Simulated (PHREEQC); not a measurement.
Model water analysis in mmol/kgw, 20 °C, pH 2.34, pe 9.1:

```json
[
 {"constituent": "Na", "mmol/kgw": "86.6"},
 {"constituent": "K", "mmol/kgw": "3.22"},
 {"constituent": "Ca", "mmol/kgw": "1.71"},
 {"constituent": "Mg", "mmol/kgw": "11.7"},
 {"constituent": "Cl", "mmol/kgw": "45.5"},
 {"constituent": "S(6)", "mmol/kgw": "42.5"},
 {"constituent": "Ba", "mmol/kgw": "0.0144"},
 {"constituent": "Zn", "mmol/kgw": "1.63"},
 {"constituent": "Cd", "mmol/kgw": "1.07"}
]
```

Cl is adjusted to close the charge balance.
Valence states are taken as typed.

Model: ion-association model, wateq4f.dat, run in PHREEQC.

Precipitation was switched off in this run.

Question: Estimate the ionic strength.

Answer: ionic strength 0.147 mol/kgw.

Question: In which forms is S present?

Answer: SO4-2 64 %, HSO4- 11 %, MgSO4 11 %, NaSO4- 8.5 %, CaSO4 1.5 %, ZnSO4 1.4 % of the S.

Saturation is exceeded, for instance for Barite; the values hold only as long as no solid forms.
